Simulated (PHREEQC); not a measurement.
Predominance of Mn at 40 °C: total Mn 1e-07 mol/kgw, S(6) 0.00028, F 0.015, in an inert sodium salt; pH is set by adding NaOH or an inert acid, and the ionic strength runs from 0.15 to 0.60 mol/kgw over the map. No CO2 enters from the air. The second axis is pe, inside the stability field of water, with full redox equilibrium; S(-2) is shut off. The run lets Pyrochroite, Pyrolusite, Manganite, Hausmannite, Bixbyite precipitate or redissolve, and no other solid.  Each point names the form that holds most of the Mn.

Equilibrium calculation in PHREEQC: ion-association model, wateq4f.dat.

Task: Which form predominates at each of these points? (1) pH 13, pe -2.5 (Eh -0.16 V); (2) pH 2, pe 3.5 (Eh 0.22 V); (3) pH 12, pe 5 (Eh 0.31 V); (4) pH 10, pe 8 (Eh 0.50 V); (5) pH 9, pe -7 (Eh -0.43 V).

Result: (1) Hausmannite (solid); (2) Mn+2; (3) Pyrolusite (solid); (4) Pyrolusite (solid); (5) Mn+2.

Phases and species missing from the database can't appear, and slow reactions may keep a real system off this map. Constants without temperature data keep their 25 °C values here.
